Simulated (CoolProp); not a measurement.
The fluid at 293.15 K and 0.221 MPa is throttled through a valve to 0.137 MPa with no heat exchange. The same conditions are run with several fluids, on thermodynamics alone (safety and materials aside).

Values from CoolProp's reference Helmholtz-energy equation of state of each fluid (isobutene: Lemmon 2005; R1234ze(E): Thol 2016; C2F6 (R116): Lemmon 2006; hydrogen chloride: Thol 2018; carbonyl sulfide: Lemmon 2006).

```json
[
 {"fluid": "isobutene", "temperature change (K)": "(withheld)", "final density (kg/m³)": "3.32"},
 {"fluid": "R1234ze(E)", "temperature change (K)": "-1.9", "final density (kg/m³)": "(withheld)"},
 {"fluid": "C2F6 (R116)", "temperature change (K)": "-0.7", "final density (kg/m³)": "(withheld)"},
 {"fluid": "hydrogen chloride", "temperature change (K)": "(withheld)", "final density (kg/m³)": "2.08"},
 {"fluid": "carbonyl sulfide", "temperature change (K)": "(withheld)", "final density (kg/m³)": "(withheld)"}
]
```

Task: Fill in the missing entries.

Result: 
- isobutene, temperature change (K): -2.6
- R1234ze(E), final density (kg/m³): 6.68
- C2F6 (R116), final density (kg/m³): 7.90
- hydrogen chloride, temperature change (K): -1.4
- carbonyl sulfide, temperature change (K): -1.8
- carbonyl sulfide, final density (kg/m³): 3.45
